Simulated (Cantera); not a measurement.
**Reactions in the system Cl-H-N-Ti**

Source: NASA polynomial tables (part measured, part estimated), evaluated in Cantera. Values are per mole of reaction as written; species without (g) are pure solids or liquids, kept so even where they would boil at 1 bar.

3 TiCl3(g) + NH3(g) = 3 HCl(g) + N(g) + 3 TiCl2

```json
[
 {"T (K)": "300", "ΔH° (kJ)": "313.3", "ΔS° (J/K)": "-167.0", "ΔG° (kJ)": "363.4", "log10 K": "-63.28"},
 {"T (K)": "400", "ΔH° (kJ)": "319.2", "ΔS° (J/K)": "-150.1", "ΔG° (kJ)": "379.2", "log10 K": "-49.52"},
 {"T (K)": "500", "ΔH° (kJ)": "324.4", "ΔS° (J/K)": "-138.4", "ΔG° (kJ)": "393.6", "log10 K": "-41.12"},
 {"T (K)": "600", "ΔH° (kJ)": "329.4", "ΔS° (J/K)": "-129.4", "ΔG° (kJ)": "407.0", "log10 K": "-35.43"},
 {"T (K)": "700", "ΔH° (kJ)": "334.3", "ΔS° (J/K)": "-121.7", "ΔG° (kJ)": "419.5", "log10 K": "-31.31"},
 {"T (K)": "800", "ΔH° (kJ)": "339.5", "ΔS° (J/K)": "-114.8", "ΔG° (kJ)": "431.4", "log10 K": "-28.16"},
 {"T (K)": "900", "ΔH° (kJ)": "345.0", "ΔS° (J/K)": "-108.3", "ΔG° (kJ)": "442.5", "log10 K": "-25.68"},
 {"T (K)": "1000", "ΔH° (kJ)": "351.0", "ΔS° (J/K)": "-102.1", "ΔG° (kJ)": "453.0", "log10 K": "-23.66"},
 {"T (K)": "1100", "ΔH° (kJ)": "357.3", "ΔS° (J/K)": "-96.0", "ΔG° (kJ)": "462.9", "log10 K": "-21.98"},
 {"T (K)": "1200", "ΔH° (kJ)": "364.2", "ΔS° (J/K)": "-90.0", "ΔG° (kJ)": "472.2", "log10 K": "-20.55"},
 {"T (K)": "1300", "ΔH° (kJ)": "371.6", "ΔS° (J/K)": "-84.1", "ΔG° (kJ)": "480.9", "log10 K": "-19.32"}
]
```

2 NH3(g) + 3 TiCl4(g) = 6 HCl(g) + N2(g) + 3 TiCl2

| T (K) | ΔH° (kJ) | ΔS° (J/K) | ΔG° (kJ) | log10 K |
|---|---|---|---|---|
| 300 | 281.2 | 125.1 | 243.7 | -42.43 |
| 400 | 286.2 | 139.6 | 230.4 | -30.08 |
| 500 | 290.6 | 149.4 | 215.9 | -22.55 |
| 600 | 294.6 | 156.7 | 200.6 | -17.46 |
| 700 | 298.5 | 162.6 | 184.6 | -13.78 |
| 800 | 302.4 | 167.9 | 168.1 | -10.97 |
| 900 | 306.6 | 172.9 | 151.0 | -8.77 |
| 1000 | 311.2 | 177.7 | 133.5 | -6.97 |
| 1100 | 316.2 | 182.4 | 115.5 | -5.48 |
| 1200 | 321.6 | 187.2 | 97.0 | -4.22 |
| 1300 | 327.5 | 191.9 | 78.1 | -3.14 |
